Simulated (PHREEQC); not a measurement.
**Ultrapure water in contact with air or piping: an equilibrium model**

A made-up water analysis in mg/L, 20 °C, pH 6.67, pe 3: Na 0.0146; K 0.0403; Ca 0.038; Mg 0.00342; Cl 0.0547; S(6) as SO4 0.0438; Alkalinity as HCO3 0.0841; Br 5.12e-05; Fe(2) 0.000736; Si as SiO2 0.00025; Li 0.000315; Sr 0.00586; B 8.22e-06.

Valence states are taken as typed.

Equilibrium calculation in PHREEQC: ion-association model, phreeqc.dat.

Problem. Give the saturation index SI = log(IAP/K) of SiO2(a) (SiO2), Chalcedony (SiO2), Quartz (SiO2), before anything precipitates. Which could form?

Solution. SiO2(a) -5.63; Chalcedony -4.77; Quartz -4.33. All of them are undersaturated. (pH 6.67.)

A positive SI says that a solid can form, not how fast.
